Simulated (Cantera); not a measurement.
A closed system holds: 1 mol C6H6, 2.1 mol NH3, 4.5 mol H2, at 1223 K and 10.0 Torr.

Method: chemical equilibrium by Gibbs-energy minimisation in Cantera with the NASA 1993 tables (ideal gas, pure condensed phases). Candidate condensed phases: C, C6H6, C7H8, C8H18; 92 gas species. Kinetics and transport are ignored.

Base state: H2 0.910, N2 0.0897, CH4 0.000147, HCN 2.73e-5 (mole fractions); condensed: C(graphite).

Problem. What changes in the equilibrium state with this change: C6H6 replaced by acetone?

Solution. 
```json
[
 {"species": "H2", "before": "0.910", "after": "0.838"},
 {"species": "N2", "before": "0.0897", "after": "0.0827"},
 {"species": "CO", "before": "0", "after": "0.0787"},
 {"species": "H2O", "before": "0", "after": "1.77e-5"},
 {"species": "CH4", "before": "0.000147", "after": "0.000125"},
 {"species": "HCN", "before": "2.73e-5", "after": "2.52e-5"},
 {"species": "C(graphite), mol", "before": "6.00", "after": "2.00"}
]
```
The feed counts by its element totals alone. Further candidate phases: H2O.
